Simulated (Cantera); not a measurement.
Input: 1 mol SiC, 1.4 mol CO2, 340 mol N2, held at 1350 °C and 1.00 bar.

Cantera equilibrium calculation (NASA polynomials, part measured and part estimated; ideal gas, pure solids and liquids). Candidate condensed phases: C, Si, SiC, SiO2, Si2N2O, Si3N4; 34 gas species. The numbers say what is thermodynamically allowed, not how fast it happens.

Base state: N2 0.993, CO 0.00673 (mole fractions); condensed: C(graphite) + Si2N2O(s).

Problem. What changes in the equilibrium state with this change: SiC replaced by Si?

Solution. 
```tsv
species	before	after
N2	0.993	0.996
CO	0.00673	0.00410
SiO	3.38e-6	4.67e-5
C(graphite), mol	0.101	0
Si2N2O(s), mol	0.499	0.195
SiO2(β-quartz), mol	0	0.594
```
Mutual solubility and eutectic melting of coexisting phases are not modelled. The tables hold silica as quartz up to 1696 K and as liquid above; real silica turns to tridymite and cristobalite and melts near 1996 K.

Problem. What changes in the equilibrium state with this change: temperature from 1350 °C to 752 °C?

Solution. 
```json
[
 {"species": "N2", "before": "0.993", "after": "0.998"},
 {"species": "CO", "before": "0.00673", "after": "0.00234"},
 {"species": "C(graphite), mol", "before": "0.101", "after": "1.60"},
 {"species": "Si2N2O(s), mol", "before": "0.499", "after": "0"},
 {"species": "SiO2(β-quartz), mol", "before": "0", "after": "1.00"}
]
```

Problem. What changes in the equilibrium state with this change: temperature from 1350 °C to 777 °C?

Solution. 
| species | before | after |
|---|---|---|
| N2 | 0.993 | 0.998 |
| CO | 0.00673 | 0.00235 |
| C(graphite), mol | 0.101 | 1.60 |
| Si2N2O(s), mol | 0.499 | 0 |
| SiO2(β-quartz), mol | 0 | 1.00 |
